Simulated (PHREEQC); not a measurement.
Solution A (0.0088 mol NaH2PO4, 0.0011 mol Na2CO3 and 4.7e-05 mol KCl per kg of water) is mixed with solution B (0.12 mol/kgw HF and 0.0011 mol/kgw ZnSO4) at 20 °C; shares are by mass of water, 1 kg in all. Oxygen alone is held at its pressure in air (log pO2 = -0.68). No CO2 enters from the air. Only these solids could form: Zn(OH)2-a, ZnCO3:H2O, Zn4(OH)6SO4, Zn5(OH)8Cl2, Zn3(PO4)2:4w, Halite, Mirabilite, Goslarite, Nahcolite, Natron, ZnF2.

Computed with PHREEQC (ion-association model, wateq4f.dat).

Question: Predict pH at share of solution B = 0.2, 0.5, 0.6, 0.8, 0.9.

Answer: 
```json
[
 {"share of solution B": "0.2", "pH": "2.63"},
 {"share of solution B": "0.5", "pH": "2.32"},
 {"share of solution B": "0.6", "pH": "2.26"},
 {"share of solution B": "0.8", "pH": "2.16"},
 {"share of solution B": "0.9", "pH": "2.12"}
]
```

wateq4f.dat counts part of the HF as a dimer, H2F2, which phreeqc.dat doesn't know; its constant is uncertain. H3PO4, which wateq4f.dat lacks, is added to it with the constant of phreeqc.dat. The database has no phosphate complexes of Zn.
